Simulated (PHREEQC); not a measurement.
PHREEQC input (ion-association model, phreeqc.dat):

```
SOLUTION 1
  temp 20
  units mmol/kgw
  pH 7 charge
  S(6) 6.118
  Mn(2) 0.26
  Mg 0.058
END
```

Output (species under 1e-12 mol/kgw left out):

```
Initial solution 1.

-----------------------------Solution composition------------------------------

	Elements           Molality       Moles

	Mg                5.800e-05   5.800e-05
	Mn(2)             2.600e-04   2.600e-04
	S(6)              6.118e-03   6.118e-03

----------------------------Description of solution----------------------------

                                       pH  =   2.067      Charge balance
                                       pe  =   4.000
    Specific Conductance (µS/cm,  20°C)  = 3305
                        Density (g/cm³)  =   0.99868
                               Volume (L)  =   1.00194
                        Activity of water  =   1.000
                 Ionic strength (mol/kgw)  =   1.421e-02
                       Mass of water (kg)  =   1.000e+00
                 Total alkalinity (eq/kg)  =  -1.160e-02
                       Temperature (°C)  =  20.00
                  Electrical balance (eq)  =   6.592e-17
 Percent error, 100*(Cat-|An|)/(Cat+|An|)  =   0.00
                               Iterations  =  10
                                  Total H  = 1.110240e+02
                                  Total O  = 5.553069e+01

----------------------------Distribution of species----------------------------

                                               Log       Log       Log    mole V
   Species          Molality    Activity  Molality  Activity     Gamma  cm³/mol

   H+              9.505e-03   8.577e-03    -2.022    -2.067    -0.045      0.00
   H2O             5.551e+01   9.997e-01     1.744    -0.000     0.000     18.05
Mg            5.800e-05
   Mg+2            4.380e-05   2.791e-05    -4.359    -4.554    -0.196    -21.38
   MgSO4           1.420e-05   1.425e-05    -4.848    -4.846     0.001      5.63
Mn(2)         2.600e-04
   Mn+2            2.072e-04   1.322e-04    -3.684    -3.879    -0.195    -19.73
   MnSO4           5.277e-05   5.294e-05    -4.278    -4.276     0.001     24.92
S(6)          6.118e-03
   SO4-2           3.956e-03   2.482e-03    -2.403    -2.605    -0.202     14.11
   HSO4-           2.095e-03   1.860e-03    -2.679    -2.730    -0.052     39.99
   MnSO4           5.277e-05   5.294e-05    -4.278    -4.276     0.001     24.92
   MgSO4           1.420e-05   1.425e-05    -4.848    -4.846     0.001      5.63

------------------------------Saturation indices-------------------------------

  Phase               SI** log IAP   log K(293 K,   1 atm)

  H2(g)           -12.17    -15.26   -3.09  H2
  H2O(g)           -1.63     -0.00    1.63  H2O
  Hausmannite     -49.39     12.90   62.29  Mn3O4
  Manganite       -19.02      6.32   25.34  MnOOH
  O2(g)           -60.64    -63.50   -2.85  O2
  Pyrochroite     -14.95      0.25   15.20  Mn(OH)2
  Pyrolusite      -29.81     12.39   42.19  MnO2:H2O

**For a gas, SI = log10(fugacity). Fugacity = pressure * phi / 1 atm.
  For ideal gases, phi = 1.
```

No solid was allowed to form. Complexes and solids missing from the database can't appear. Rows of some solids may be left out of the saturation table. The pe isn't typed and stays at its default of 4, so the indices of metals, sulfur and redox gases mean little.
